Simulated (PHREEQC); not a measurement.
Predominance of Cu at 25 °C: total Cu 0.0003 mol/kgw, in an inert sodium salt; pH is set by adding NaOH or an inert acid, and the ionic strength runs from 0.011 to 0.15 mol/kgw over the map. No CO2 enters from the air. The second axis is pe, inside the stability field of water, with full redox equilibrium. Only these solids could form: Tenorite, CuMetal, Cuprite.  Each point names the form that holds most of the Cu.

Model: ion-association model, wateq4f.dat, run in PHREEQC.

Question: At pe = 5, how does the predominant form change with pH (grid from 1 to 13, step 1)?

Answer: Cu+2 at pH 1 to 5; Cuprite (solid) at pH 6; Tenorite (solid) at pH 7 to 13.

Question: At pe = 8, how does the predominant form change with pH (grid from 1 to 12, step 1)?

Answer: Cu+2 at pH 1 to 5; Tenorite (solid) at pH 6 to 12.

Phases and species missing from the database can't appear, and slow reactions may keep a real system off this map.
